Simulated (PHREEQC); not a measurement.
PHREEQC input (ion-association model, phreeqc.dat):

```
SOLUTION 1
  temp 88
  units mol/kgw
  pH 7 charge
  P 0.059
  N(-3) 0.0074
END
```

Output (species under 1e-12 mol/kgw left out):

```
Initial solution 1.

-----------------------------Solution composition------------------------------

	Elements           Molality       Moles

	N(-3)             7.400e-03   7.400e-03
	P                 5.900e-02   5.900e-02

----------------------------Description of solution----------------------------

                                       pH  =   2.022      Charge balance
                                       pe  =   4.000
    Specific Conductance (µS/cm,  88°C)  = 12239
                        Density (g/cm³)  =   0.96982
                               Volume (L)  =   1.03722
                        Activity of water  =   0.999
                 Ionic strength (mol/kgw)  =   1.820e-02
                       Mass of water (kg)  =   1.000e+00
                 Total alkalinity (eq/kg)  =  -5.160e-02
                       Temperature (°C)  =  88.00
                  Electrical balance (eq)  =  -1.352e-15
 Percent error, 100*(Cat-|An|)/(Cat+|An|)  =  -0.00
                               Iterations  =  10
                                  Total H  = 1.112116e+02
                                  Total O  = 5.574222e+01

----------------------------Distribution of species----------------------------

                                               Log       Log       Log    mole V
   Species          Molality    Activity  Molality  Activity     Gamma  cm³/mol

   H+              1.080e-02   9.505e-03    -1.966    -2.022    -0.056      0.00
   OH-             4.457e-11   3.813e-11   -10.351   -10.419    -0.068     -4.89
   H2O             5.551e+01   9.987e-01     1.744    -0.001     0.000     18.64
N(-3)         7.400e-03
   NH4+            7.400e-03   6.291e-03    -2.131    -2.201    -0.070     17.81
   NH3             1.435e-08   1.441e-08    -7.843    -7.841     0.002     24.05
P             5.900e-02
   H3PO4           4.080e-02   4.097e-02    -1.389    -1.388     0.002     49.20
   H2PO4-          1.820e-02   1.575e-02    -1.740    -1.803    -0.063     31.13
   HPO4-2          2.480e-07   1.377e-07    -6.606    -6.861    -0.256      2.44

------------------------------Saturation indices-------------------------------

  Phase               SI** log IAP   log K(361 K,   1 atm)

  H2(g)           -12.30    -15.42   -3.12  H2
  H2O(g)           -0.20     -0.00    0.20  H2O
  NH3(g)           -8.59     -7.84    0.75  NH3
  O2(g)           -41.65    -44.76   -3.11  O2

**For a gas, SI = log10(fugacity). Fugacity = pressure * phi / 1 atm.
  For ideal gases, phi = 1.
```

No solid was allowed to form. Complexes and solids missing from the database can't appear. At this temperature some constants are extrapolated from 25 °C, and those without enthalpy data are left unchanged. Rows of some solids may be left out of the saturation table. The pe isn't typed and stays at its default of 4, so the indices of metals, sulfur and redox gases mean little. Solids whose constants lack an enthalpy keep their 25 °C log K in the table.
